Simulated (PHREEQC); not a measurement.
Part of a PHREEQC output (ion-association model, phreeqc.dat) (species under 1e-09 mol/kgw left out):

```
Initial solution 1.

-----------------------------Solution composition------------------------------

	Elements           Molality       Moles

	B                 1.400e-01   1.400e-01
	Cl                6.400e-05   6.400e-05
	F                 9.700e-03   9.700e-03
	Si                1.400e-03   1.400e-03

----------------------------Description of solution----------------------------

                                       pH  =   2.553      Charge balance
                                       pe  =   4.000
    Specific Conductance (µS/cm,  45°C)  = 1508
                        Density (g/cm³)  =   0.99346
                               Volume (L)  =   1.01553
                        Activity of water  =   0.998
                 Ionic strength (mol/kgw)  =   2.965e-03
                       Mass of water (kg)  =   1.000e+00
                 Total alkalinity (eq/kg)  =  -9.764e-03
                       Temperature (°C)  =  45.00
                  Electrical balance (eq)  =  -9.697e-12
 Percent error, 100*(Cat-|An|)/(Cat+|An|)  =  -0.00
                               Iterations  =   7
                                  Total H  = 1.114369e+02
                                  Total O  = 5.592635e+01

----------------------------Distribution of species----------------------------

                                               Log       Log       Log    mole V
   Species          Molality    Activity  Molality  Activity     Gamma  cm³/mol

   H+              2.962e-03   2.798e-03    -2.528    -2.553    -0.025      0.00
   H2O             5.551e+01   9.975e-01     1.744    -0.001     0.000     18.19
B             1.400e-01
   H3BO3           1.373e-01   1.374e-01    -0.862    -0.862     0.000     40.43
   BF4-            1.166e-03   1.096e-03    -2.933    -2.960    -0.027     (0)
   BF2(OH)2-       9.978e-04   9.379e-04    -3.001    -3.028    -0.027     (0)
   BF3OH-          4.773e-04   4.487e-04    -3.321    -3.348    -0.027     (0)
   BF(OH)3-        1.552e-05   1.459e-05    -4.809    -4.836    -0.027     (0)
   H2BO3-          4.233e-08   3.980e-08    -7.373    -7.400    -0.027     (0)
Cl            6.400e-05
   Cl-             6.400e-05   6.014e-05    -4.194    -4.221    -0.027     18.30
F             9.700e-03
   HF              1.336e-03   1.337e-03    -2.874    -2.874     0.000     13.21
   BF4-            1.166e-03   1.096e-03    -2.933    -2.960    -0.027     (0)
   BF2(OH)2-       9.978e-04   9.379e-04    -3.001    -3.028    -0.027     (0)
   BF3OH-          4.773e-04   4.487e-04    -3.321    -3.348    -0.027     (0)
   F-              2.333e-04   2.192e-04    -3.632    -3.659    -0.027     -1.38
   BF(OH)3-        1.552e-05   1.459e-05    -4.809    -4.836    -0.027     (0)
   SiF6-2          3.299e-06   2.586e-06    -5.482    -5.587    -0.106     43.23
   HF2-            1.333e-06   1.253e-06    -5.875    -5.902    -0.027     22.61
Si            1.400e-03
   H4SiO4          1.397e-03   1.398e-03    -2.855    -2.855     0.000     50.76
   SiF6-2          3.299e-06   2.586e-06    -5.482    -5.587    -0.106     43.23

------------------------------Saturation indices-------------------------------

  Phase               SI** log IAP   log K(318 K,   1 atm)

  Chalcedony        0.48     -2.85   -3.33  SiO2
  H2(g)           -13.20    -16.34   -3.13  H2
  H2O(g)           -1.03     -0.00    1.03  H2O
  O2(g)           -50.65    -53.66   -3.01  O2
  Quartz            0.85     -2.85   -3.70  SiO2
  SiO2(a)          -0.29     -2.85   -2.56  SiO2

**For a gas, SI = log10(fugacity). Fugacity = pressure * phi / 1 atm.
  For ideal gases, phi = 1.
```

### Question
What share of the F does its main species hold, and what mean charge does dissolved F carry?

### Answer
BF4- holds 48 % of the F; over all its species the charge per F is -0.30.

Precipitation was switched off in this run. Saturation is exceeded, for instance for Quartz (slow to form), Chalcedony (slow to form); the values hold only as long as no solid forms. Away from 25 °C the constants follow the database's enthalpies or fits; those with neither stay at their 25 °C values. SiF6-2 is the database's only silicon fluoride. Real BF4- forms and hydrolyses slowly; the run takes it at equilibrium. Rows of some solids may be left out of the saturation table. The pe isn't typed and stays at its default of 4, so the indices of metals, sulfur and redox gases mean little. The printed conductance leaves out ions that have no diffusion coefficient in the database. Solids whose constants lack an enthalpy keep their 25 °C log K in the table.
